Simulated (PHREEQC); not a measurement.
Dissolve 1.4 mmol/kgw Ba(NO3)2, 0.058 mmol/kgw Na2SO4 and 1.64 mmol/kgw CsF at 25 °C. Closed to the air; pH follows from the charge balance.

The numbers come from PHREEQC with the ion-association model, wateq4f.dat.

Precipitation was switched off in this run.

**Question.** Estimate the pH.

**Answer.** pH 7.24.

**Question.** In which forms is Ba present?

**Answer.** Ba+2 99 %, BaSO4 1.1 % of the Ba.

Saturation is exceeded, for instance for Barite; the values hold only as long as no solid forms. Complexes and solids missing from the database can't appear.
